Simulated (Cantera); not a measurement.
Input: 1 mol CHF3, 1.1 mol HCl, equilibrated at 2052 °C and 4300 Pa.

These are equilibrium values from Cantera (NASA tables, ideal gas, pure condensed phases), not measurements of a reactor. Candidate condensed phases: C, C6H6, C7H8, C8H18; 118 gas species. Gases not in the tables: C2F6 and larger saturated fluorocarbons. Rates play no part.

Base state: HF 0.564, Cl 0.291, CF2 0.0636, F 0.0591, CF4 0.0139, HCl 0.00494, CF3 0.00170, CF 0.00108 (mole fractions); condensed: C(graphite).

Q: What changes in the equilibrium state with this change: HCl from 1.1 to 0.25 mol?

A: 
```csv
species,before,after
HF,0.564,0.547
CF2,0.0636,0.157
Cl,0.291,0.108
CF4,0.0139,0.0850
F,0.0591,0.0929
Cl2,0.000785,0.000108
HCl,0.00494,0.00113
"C(graphite), mol",0.703,0.429
```
